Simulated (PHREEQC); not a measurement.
Part of a PHREEQC output (ion-association model, phreeqc.dat) (species under 1e-09 mol/kgw left out):

```
Initial solution 1.

-----------------------------Solution composition------------------------------

	Elements           Molality       Moles

	Ca                3.800e-03   3.800e-03
	Cl                7.600e-03   7.600e-03
	N(5)              1.160e-02   1.160e-02
	Na                8.200e-02   8.200e-02
	Pb                5.800e-03   5.800e-03
	S(6)              4.100e-02   4.100e-02

----------------------------Description of solution----------------------------

                                       pH  =   5.606      Charge balance
                                       pe  =   4.000
    Specific Conductance (µS/cm,  25°C)  = 8098
                        Density (g/cm³)  =   1.00428
                               Volume (L)  =   1.00387
                        Activity of water  =   0.998
                 Ionic strength (mol/kgw)  =   1.210e-01
                       Mass of water (kg)  =   1.000e+00
                 Total alkalinity (eq/kg)  =   3.574e-18
                       Temperature (°C)  =  25.00
                  Electrical balance (eq)  =  -1.388e-17
 Percent error, 100*(Cat-|An|)/(Cat+|An|)  =  -0.00
                               Iterations  =   8
                                  Total H  = 1.110124e+02
                                  Total O  = 5.570502e+01

----------------------------Distribution of species----------------------------

                                               Log       Log       Log    mole V
   Species          Molality    Activity  Molality  Activity     Gamma  cm³/mol

   H+              3.029e-06   2.476e-06    -5.519    -5.606    -0.087      0.00
   OH-             5.459e-09   4.077e-09    -8.263    -8.390    -0.127     -3.68
   H2O             5.551e+01   9.976e-01     1.744    -0.001     0.000     18.07
Ca            3.800e-03
   Ca+2            2.250e-03   8.327e-04    -2.648    -3.080    -0.432    -17.38
   CaSO4           1.550e-03   1.594e-03    -2.810    -2.798     0.012      7.50
   CaHSO4+         3.366e-08   2.594e-08    -7.473    -7.586    -0.113     (0)
Cl            7.600e-03
   Cl-             7.433e-03   5.595e-03    -2.129    -2.252    -0.123     18.37
   PbCl+           1.650e-04   1.272e-04    -3.782    -3.896    -0.113      8.12
   PbCl2           1.097e-06   1.128e-06    -5.960    -5.948     0.012     34.97
   PbCl3-          6.504e-09   5.013e-09    -8.187    -8.300    -0.113     66.25
N(5)          1.160e-02
   NO3-            1.151e-02   8.488e-03    -1.939    -2.071    -0.132     29.80
   PbNO3+          9.303e-05   7.170e-05    -4.031    -4.144    -0.113     (0)
Na            8.200e-02
   Na+             7.782e-02   6.025e-02    -1.109    -1.220    -0.111     -1.05
   NaSO4-          4.185e-03   3.250e-03    -2.378    -2.488    -0.110     16.61
Pb            5.800e-03
   PbSO4           3.362e-03   3.457e-03    -2.473    -2.461     0.012     (0)
   Pb+2            1.619e-03   5.711e-04    -2.791    -3.243    -0.452    -14.79
   Pb(SO4)2-2      5.535e-04   1.953e-04    -3.257    -3.709    -0.452     (0)
   PbCl+           1.650e-04   1.272e-04    -3.782    -3.896    -0.113      8.12
   PbNO3+          9.303e-05   7.170e-05    -4.031    -4.144    -0.113     (0)
   PbOH+           5.820e-06   4.486e-06    -5.235    -5.348    -0.113     (0)
   PbCl2           1.097e-06   1.128e-06    -5.960    -5.948     0.012     34.97
   Pb2OH+3         5.979e-07   5.735e-08    -6.223    -7.241    -1.018     (0)
   PbCl3-          6.504e-09   5.013e-09    -8.187    -8.300    -0.113     66.25
S(6)          4.100e-02
   SO4-2           3.079e-02   1.076e-02    -1.512    -1.968    -0.457     15.71
   NaSO4-          4.185e-03   3.250e-03    -2.378    -2.488    -0.110     16.61
   PbSO4           3.362e-03   3.457e-03    -2.473    -2.461     0.012     (0)
   CaSO4           1.550e-03   1.594e-03    -2.810    -2.798     0.012      7.50
   Pb(SO4)2-2      5.535e-04   1.953e-04    -3.257    -3.709    -0.452     (0)
   HSO4-           3.363e-06   2.591e-06    -5.473    -5.586    -0.113     40.56
   CaHSO4+         3.366e-08   2.594e-08    -7.473    -7.586    -0.113     (0)

------------------------------Saturation indices-------------------------------

  Phase               SI** log IAP   log K(298 K,   1 atm)

  Anglesite         2.58     -5.21   -7.79  PbSO4
  Gypsum           -0.47     -5.05   -4.58  CaSO4:2H2O
  H2(g)           -19.26    -22.36   -3.10  H2
  H2O(g)           -1.50     -0.00    1.50  H2O
  Halite           -5.04     -3.47    1.57  NaCl
  O2(g)           -44.77    -47.66   -2.89  O2
  Pb(OH)2          -0.18      7.97    8.15  Pb(OH)2

**For a gas, SI = log10(fugacity). Fugacity = pressure * phi / 1 atm.
  For ideal gases, phi = 1.
```

What share of the Cl does its main species hold, and what mean charge does dissolved Cl carry?

Cl- holds 98 % of the Cl; over all its species the charge per Cl is -0.96.

Precipitation was switched off in this run. Saturation is exceeded, for instance for Anglesite; the values hold only as long as no solid forms. Rows of some solids may be left out of the saturation table. The pe isn't typed and stays at its default of 4, so the indices of metals, sulfur and redox gases mean little.
